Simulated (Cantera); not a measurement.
Standard-state values (1 bar) from the NASA 1993 polynomials, evaluated with Cantera. Values are per mole of reaction as written; species without (g) are pure solids or liquids, kept so even where they would boil at 1 bar.

**Question.** Between 498 and 1498 K, where is each reaction favourable under standard conditions?
- Cr2O3 + NH3(g) = CrN + Cr + 3 OH(g)

**Answer.** 
- Cr2O3 + NH3(g) = CrN + Cr + 3 OH(g): ΔG° is 1012 kJ at 498 K and 669 kJ at 1498 K; it stays positive (K < 1). ΔH° is 1180 kJ and ΔS° 341 J/K at 1498 K.
